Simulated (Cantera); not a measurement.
Cantera with NASA thermochemical tables; ideal gases at 1 bar, condensed phases pure. Values are per mole of reaction as written; species without (g) are pure solids or liquids, kept so even where they would boil at 1 bar.

NO(g) + 2 CrN = Cr2N + N2O(g)

| T (K) | ΔH° (kJ) | ΔS° (J/K) | ΔG° (kJ) | log10 K |
|---|---|---|---|---|
| 300 | 99.3 | -0.4 | 99.5 | -17.32 |
| 425 | ___ | ___ | ___ | ___ |
| 475 | ___ | ___ | ___ | ___ |
| 525 | ___ | ___ | ___ | ___ |
| 575 | 96.1 | -8.8 | 101.2 | -9.19 |
| 625 | 95.9 | -9.1 | 101.6 | -8.49 |
| 675 | ___ | ___ | ___ | ___ |

Complete the blanks.


- 425, ΔH° (kJ): 97.1
- 425, ΔS° (J/K): -6.8
- 425, ΔG° (kJ): 100.0
- 425, log10 K: -12.29
- 475, ΔH° (kJ): 96.7
- 475, ΔS° (J/K): -7.8
- 475, ΔG° (kJ): 100.4
- 475, log10 K: -11.04
- 525, ΔH° (kJ): 96.3
- 525, ΔS° (J/K): -8.4
- 525, ΔG° (kJ): 100.8
- 525, log10 K: -10.02
- 675, ΔH° (kJ): 95.8
- 675, ΔS° (J/K): -9.3
- 675, ΔG° (kJ): 102.1
- 675, log10 K: -7.90
